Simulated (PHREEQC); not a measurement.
Part of a PHREEQC output (ion-association model, wateq4f.dat) (species under 1e-09 mol/kgw left out):

```
Initial solution 1.

-----------------------------Solution composition------------------------------

	Elements           Molality       Moles

	F                 1.912e-02   1.912e-02
	Na                1.200e-04   1.200e-04
	S(6)              5.800e-02   5.800e-02

----------------------------Description of solution----------------------------

                                       pH  =   1.218      Charge balance
                                       pe  =   4.000
                        Activity of water  =   0.997
                 Ionic strength (mol/kgw)  =   8.787e-02
                       Mass of water (kg)  =   1.000e+00
                 Total alkalinity (eq/kg)  =  -1.350e-01
                       Temperature (°C)  =  25.00
                  Electrical balance (eq)  =   3.123e-17
 Percent error, 100*(Cat-|An|)/(Cat+|An|)  =   0.00
                               Iterations  =  10
                                  Total H  = 1.111474e+02
                                  Total O  = 5.573822e+01

----------------------------Distribution of species----------------------------

                                               Log       Log       Log    mole V
   Species          Molality    Activity  Molality  Activity     Gamma  cm³/mol

   H+              7.295e-02   6.060e-02    -1.137    -1.218    -0.081      0.00
   H2O             5.551e+01   9.975e-01     1.744    -0.001     0.000     18.07
F             1.912e-02
   HF              1.725e-02   1.760e-02    -1.763    -1.754     0.009     (0)
   H2F2            7.915e-04   8.077e-04    -3.102    -3.093     0.009     (0)
   F-              2.511e-04   1.937e-04    -3.600    -3.713    -0.113     (0)
   HF2-            1.696e-05   1.308e-05    -4.770    -4.883    -0.113     (0)
   NaF             1.007e-08   1.028e-08    -7.997    -7.988     0.009     (0)
Na            1.200e-04
   Na+             1.166e-04   9.219e-05    -3.933    -4.035    -0.102     (0)
   NaSO4-          3.341e-06   2.659e-06    -5.476    -5.575    -0.099     (0)
   NaF             1.007e-08   1.028e-08    -7.997    -7.988     0.009     (0)
S(6)          5.800e-02
   HSO4-           4.320e-02   3.391e-02    -1.365    -1.470    -0.105     (0)
   SO4-2           1.480e-02   5.755e-03    -1.830    -2.240    -0.410     (0)
   NaSO4-          3.341e-06   2.659e-06    -5.476    -5.575    -0.099     (0)

------------------------------Saturation indices-------------------------------

  Phase               SI** log IAP   log K(298 K,   1 atm)

  H2(g)           -10.44    -13.59   -3.15  H2
  H2O(g)           -1.51     -0.00    1.51  H2O
  Mirabilite       -9.21    -10.32   -1.11  Na2SO4:10H2O
  O2(g)           -62.32    -65.21   -2.89  O2
  Thenardite      -10.13    -10.31   -0.18  Na2SO4

**For a gas, SI = log10(fugacity). Fugacity = pressure * phi / 1 atm.
  For ideal gases, phi = 1.
```

Q: What share of the S does its main species hold, and what mean charge does dissolved S carry?

A: HSO4- holds 74 % of the S; over all its species the charge per S is -1.26.

Precipitation was switched off in this run. Complexes and solids missing from the database can't appear. wateq4f.dat counts part of the HF as a dimer, H2F2, which phreeqc.dat doesn't know; its constant is uncertain. Rows of some solids may be left out of the saturation table. The pe isn't typed and stays at its default of 4, so the indices of metals, sulfur and redox gases mean little.
